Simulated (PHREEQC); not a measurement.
PHREEQC input (Pitzer model, pitzer.dat):

```
SOLUTION 1
  temp 25
  units mol/kgw
  pH 7 charge
  S(6) 1.3
  Na 2.6
  Cl 0.46
  K 0.46
END
```

Output (species under 1e-08 mol/kgw left out):

```
Initial solution 1.

-----------------------------Solution composition------------------------------

	Elements           Molality       Moles

	Cl                4.600e-01   4.600e-01
	K                 4.600e-01   4.600e-01
	Na                2.600e+00   2.600e+00
	S(6)              1.300e+00   1.300e+00

----------------------------Description of solution----------------------------

                                       pH  =   7.366      Charge balance
                                       pe  =   4.000
    Specific Conductance (µS/cm,  25°C)  = 109176
                        Density (g/cm³)  =   1.15922
                               Volume (L)  =   1.05153
                        Activity of water  =   0.941
                 Ionic strength (mol/kgw)  =   4.360e+00
                       Mass of water (kg)  =   1.000e+00
                 Total alkalinity (eq/kg)  =   1.599e-14
                       Temperature (°C)  =  25.00
                  Electrical balance (eq)  =  -3.075e-09
 Percent error, 100*(Cat-|An|)/(Cat+|An|)  =  -0.00
                               Iterations  =  11
                         Gamma iterations  =   4
                      Osmotic coefficient  =   0.69438
                         Density of water  =   0.99704
                                  Total H  = 1.110124e+02
                                  Total O  = 6.070622e+01

----------------------------Distribution of species----------------------------

                                                    MacInnes  MacInnes
                                MacInnes       Log       Log       Log    mole V
   Species          Molality    Activity  Molality  Activity     Gamma  cm³/mol

   OH-             4.050e-07   2.212e-07    -6.393    -6.655    -0.263      2.58
   H+              7.096e-08   4.309e-08    -7.149    -7.366    -0.217      0.00
   H2O             5.551e+01   9.415e-01     1.744    -0.026     0.000     18.07
Cl            4.600e-01
   Cl-             4.600e-01   2.679e-01    -0.337    -0.572    -0.235     19.82
K             4.600e-01
   K+              4.600e-01   1.839e-01    -0.337    -0.735    -0.398     11.40
Na            2.600e+00
   Na+             2.600e+00   1.202e+00     0.415     0.080    -0.335      0.86
S(6)          1.300e+00
   SO4-2           1.300e+00   3.479e-02     0.114    -1.459    -1.572     24.58
   HSO4-           3.340e-07   1.428e-07    -6.476    -6.845    -0.369     41.84

------------------------------Saturation indices-------------------------------

  Phase               SI** log IAP   log K(298 K,   1 atm)

  Arcanite         -1.05     -2.93   -1.88  K2SO4
  Glaserite        -1.24     -5.04   -3.80  NaK3(SO4)2
  H2O(g)           -1.53     -0.03    1.50  H2O
  Halite           -2.07     -0.49    1.58  NaCl
  Mirabilite       -0.32     -1.56   -1.24  Na2SO4:10H2O
  Misenite        -49.48    -60.29  -10.81  K8H6(SO4)7
  Sylvite          -2.21     -1.31    0.90  KCl
  Thenardite       -1.00     -1.30   -0.30  Na2SO4

**For a gas, SI = log10(fugacity). Fugacity = pressure * phi / 1 atm.
  For ideal gases, phi = 1.
```

No solid was allowed to form. Complexes and solids missing from the database can't appear. Rows of some solids may be left out of the saturation table. The pe isn't typed and stays at its default of 4, so the indices of metals, sulfur and redox gases mean little.
